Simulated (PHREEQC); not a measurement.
Spent oxide etchant: an equilibrium model

Make-up at 25 °C: 0.22 mol HF, 0.017 mol (NH4)2SiF6 and 0.64 mol H3BO3 per kg of water. Closed to the air; pH follows from the charge balance.

Equilibrium calculation in PHREEQC: ion-association model, phreeqc.dat.

### Question
Give the saturation index SI = log(IAP/K) of SiO2(a) (SiO2), Quartz (SiO2), Chalcedony (SiO2), before anything precipitates. Which could form?

### Answer
SiO2(a) +0.88; Quartz +2.15; Chalcedony +1.72. Supersaturated: SiO2(a), Quartz, Chalcedony. (pH 1.37.)

SiF6-2 is the database's only silicon fluoride. Real BF4- forms and hydrolyses slowly; the run takes it at equilibrium.
